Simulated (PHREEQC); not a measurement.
PHREEQC input (ion-association model, phreeqc.dat):

```
SOLUTION 1
  temp 25
  units mol/kgw
  pH 7 charge
  Cl 0.0004
  Pb 0.0002
  C(4) 0.15
  K 0.15
  S(6) 0.0004
  Na 0.0008
END
```

Output (species under 1e-08 mol/kgw left out):

```
Initial solution 1.

-----------------------------Solution composition------------------------------

	Elements           Molality       Moles

	C(4)              1.500e-01   1.500e-01
	Cl                4.000e-04   4.000e-04
	K                 1.500e-01   1.500e-01
	Na                8.000e-04   8.000e-04
	Pb                2.000e-04   2.000e-04
	S(6)              4.000e-04   4.000e-04

----------------------------Description of solution----------------------------

                                       pH  =   8.056      Charge balance
                                       pe  =   4.000
    Specific Conductance (µS/cm,  25°C)  = 14370
                        Density (g/cm³)  =   1.00690
                               Volume (L)  =   1.00814
                        Activity of water  =   0.995
                 Ionic strength (mol/kgw)  =   1.529e-01
                       Mass of water (kg)  =   1.000e+00
                 Total alkalinity (eq/kg)  =   1.500e-01
                       Total CO2 (mol/kg)  =   1.500e-01
                       Temperature (°C)  =  25.00
                  Electrical balance (eq)  =  -5.624e-16
 Percent error, 100*(Cat-|An|)/(Cat+|An|)  =  -0.00
                               Iterations  =  11
                                  Total H  = 1.111582e+02
                                  Total O  = 5.595569e+01

----------------------------Distribution of species----------------------------

                                               Log       Log       Log    mole V
   Species          Molality    Activity  Molality  Activity     Gamma  cm³/mol

   OH-             1.574e-06   1.147e-06    -5.803    -5.941    -0.138     -3.60
   H+              1.087e-08   8.782e-09    -7.964    -8.056    -0.092      0.00
   H2O             5.551e+01   9.949e-01     1.744    -0.002     0.000     18.07
C(4)          1.500e-01
   HCO3-           1.457e-01   1.111e-01    -0.837    -0.954    -0.118     25.37
   CO2             2.129e-03   2.205e-03    -2.672    -2.657     0.015     34.43
   CO3-2           1.755e-03   5.933e-04    -2.756    -3.227    -0.471     -3.84
   Pb(CO3)2-2      1.643e-04   5.442e-05    -3.784    -4.264    -0.480     (0)
   PbCO3           3.525e-05   3.652e-05    -4.453    -4.438     0.015     (0)
   NaHCO3          3.475e-05   3.599e-05    -4.459    -4.444     0.015      1.80
   NaCO3-          8.390e-06   6.365e-06    -5.076    -5.196    -0.120      0.02
   PbHCO3+         4.120e-07   3.126e-07    -6.385    -6.505    -0.120     (0)
   (CO2)2          8.616e-08   8.925e-08    -7.065    -7.049     0.015     68.87
Cl            4.000e-04
   Cl-             4.000e-04   2.942e-04    -3.398    -3.531    -0.133     18.41
K             1.500e-01
   K+              1.499e-01   1.098e-01    -0.824    -0.959    -0.135      9.30
   KSO4-           9.824e-05   7.491e-05    -4.008    -4.125    -0.118     34.44
Na            8.000e-04
   Na+             7.565e-04   5.761e-04    -3.121    -3.240    -0.118     -1.00
   NaHCO3          3.475e-05   3.599e-05    -4.459    -4.444     0.015      1.80
   NaCO3-          8.390e-06   6.365e-06    -5.076    -5.196    -0.120      0.02
   NaSO4-          3.677e-07   2.804e-07    -6.434    -6.552    -0.118     17.02
Pb            2.000e-04
   Pb(CO3)2-2      1.643e-04   5.442e-05    -3.784    -4.264    -0.480     (0)
   PbCO3           3.525e-05   3.652e-05    -4.453    -4.438     0.015     (0)
   PbHCO3+         4.120e-07   3.126e-07    -6.385    -6.505    -0.120     (0)
   Pb+2            1.069e-08   3.542e-09    -7.971    -8.451    -0.480    -14.72
   PbOH+           1.031e-08   7.823e-09    -7.987    -8.107    -0.120     (0)
S(6)          4.000e-04
   SO4-2           3.014e-04   9.711e-05    -3.521    -4.013    -0.492     15.87
   KSO4-           9.824e-05   7.491e-05    -4.008    -4.125    -0.118     34.44
   NaSO4-          3.677e-07   2.804e-07    -6.434    -6.552    -0.118     17.02

------------------------------Saturation indices-------------------------------

  Phase               SI** log IAP   log K(298 K,   1 atm)

  Anglesite        -4.67    -12.46   -7.79  PbSO4
  Cerussite         1.45    -11.68  -13.13  PbCO3
  CO2(g)           -1.19     -2.66   -1.47  CO2
  H2(g)           -24.16    -27.26   -3.10  H2
  H2O(g)           -1.51     -0.00    1.50  H2O
  Halite           -8.34     -6.77    1.57  NaCl
  O2(g)           -34.97    -37.86   -2.89  O2
  Pb(OH)2          -0.49      7.66    8.15  Pb(OH)2
  Sylvite          -5.39     -4.49    0.90  KCl

**For a gas, SI = log10(fugacity). Fugacity = pressure * phi / 1 atm.
  For ideal gases, phi = 1.
```

No solid was allowed to form. Saturation is exceeded, for instance for Cerussite; the values hold only as long as no solid forms. Species that the database lacks are ignored. Rows of some solids may be left out of the saturation table. The pe isn't typed and stays at its default of 4, so the indices of metals, sulfur and redox gases mean little.
